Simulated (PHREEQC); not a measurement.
A solution holds 0.02 mol/kgw Na3PO4 and 0.00012 mol/kgw KBr, at 25 °C. It is in equilibrium with CO2 at log p = 0 (atm). Otherwise closed; pH follows from the charge balance.

All values are PHREEQC results (ion-association model, phreeqc.dat), not measurements.

No solid was allowed to form.

### Question
Order these P species by the share of P that they hold, largest first: H2PO4-, NaHPO4-, HPO4-2.

### Answer
H2PO4- (81 %), HPO4-2 (18 %), NaHPO4- (0.90 %)

The pH is 6.28 and the ionic strength 0.0628 mol/kgw.
